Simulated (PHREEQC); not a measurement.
PHREEQC input (ion-association model, phreeqc.dat):

```
SOLUTION 1
  temp 20
  units mol/kgw
  pH 7 charge
  Cl 0.18477
  Cu(2) 0.092
  B 0.0019
END
```

Output (species under 1e-10 mol/kgw left out):

```
Initial solution 1.

-----------------------------Solution composition------------------------------

	Elements           Molality       Moles

	B                 1.900e-03   1.900e-03
	Cl                1.848e-01   1.848e-01
	Cu(2)             9.200e-02   9.200e-02

----------------------------Description of solution----------------------------

                                       pH  =   3.216      Charge balance
                                       pe  =   4.000
    Specific Conductance (µS/cm,  20°C)  = 14106
                        Density (g/cm³)  =   1.00949
                               Volume (L)  =   1.00300
                        Activity of water  =   0.995
                 Ionic strength (mol/kgw)  =   2.572e-01
                       Mass of water (kg)  =   1.000e+00
                 Total alkalinity (eq/kg)  =  -7.700e-04
                       Temperature (°C)  =  20.00
                  Electrical balance (eq)  =   3.386e-15
 Percent error, 100*(Cat-|An|)/(Cat+|An|)  =   0.00
                               Iterations  =   9
                                  Total H  = 1.110189e+02
                                  Total O  = 5.551192e+01

----------------------------Distribution of species----------------------------

                                               Log       Log       Log    mole V
   Species          Molality    Activity  Molality  Activity     Gamma  cm³/mol

   H+              7.709e-04   6.084e-04    -3.113    -3.216    -0.103      0.00
   H2O             5.551e+01   9.954e-01     1.744    -0.002     0.000     18.05
B             1.900e-03
   H3BO3           1.900e-03   2.016e-03    -2.721    -2.696     0.026     38.83
   H2BO3-          2.350e-09   1.738e-09    -8.629    -8.760    -0.131     (0)
Cl            1.848e-01
   Cl-             1.748e-01   1.222e-01    -0.757    -0.913    -0.156     18.33
   CuCl+           9.226e-03   6.471e-03    -2.035    -2.189    -0.154      2.59
   CuCl2           3.787e-04   4.018e-04    -3.422    -3.396     0.026     24.79
   CuCl3-          2.269e-07   1.591e-07    -6.644    -6.798    -0.154     (0)
   CuCl4-2         3.147e-10   8.660e-11    -9.502   -10.062    -0.560     (0)
Cu(2)         9.200e-02
   Cu+2            8.239e-02   2.525e-02    -1.084    -1.598    -0.514    -25.68
   CuCl+           9.226e-03   6.471e-03    -2.035    -2.189    -0.154      2.59
   CuCl2           3.787e-04   4.018e-04    -3.422    -3.396     0.026     24.79
   CuOH+           5.889e-07   4.130e-07    -6.230    -6.384    -0.154     (0)
   CuCl3-          2.269e-07   1.591e-07    -6.644    -6.798    -0.154     (0)
   Cu2(OH)2+2      1.508e-07   4.505e-08    -6.822    -7.346    -0.525     (0)
   Cu(OH)2         1.331e-09   1.412e-09    -8.876    -8.850     0.026     (0)
   CuCl4-2         3.147e-10   8.660e-11    -9.502   -10.062    -0.560     (0)

------------------------------Saturation indices-------------------------------

  Phase               SI** log IAP   log K(293 K,   1 atm)

  H2(g)           -14.47    -17.56   -3.09  H2
  H2O(g)           -1.64     -0.00    1.63  H2O
  O2(g)           -56.05    -58.91   -2.85  O2

**For a gas, SI = log10(fugacity). Fugacity = pressure * phi / 1 atm.
  For ideal gases, phi = 1.
```

Precipitation was switched off in this run. Rows of some solids may be left out of the saturation table. The pe isn't typed and stays at its default of 4, so the indices of metals, sulfur and redox gases mean little. The printed conductance leaves out ions that have no diffusion coefficient in the database.
